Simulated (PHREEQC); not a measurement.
A solution holds 0.054 mol/kgw ZnCl2, at 25 °C. Closed to the air; pH follows from the charge balance.

The numbers come from PHREEQC with the ion-association model, wateq4f.dat.

Q: Give the saturation index SI = log(IAP/K) of Zn(OH)2-e (Zn(OH)2), Zn(OH)2-a (Zn(OH)2), before anything precipitates. Which could form?

A: Zn(OH)2-e -2.99; Zn(OH)2-a -3.94. All of them are undersaturated. (pH 5.13.)

A positive SI says that a solid can form, not how fast.
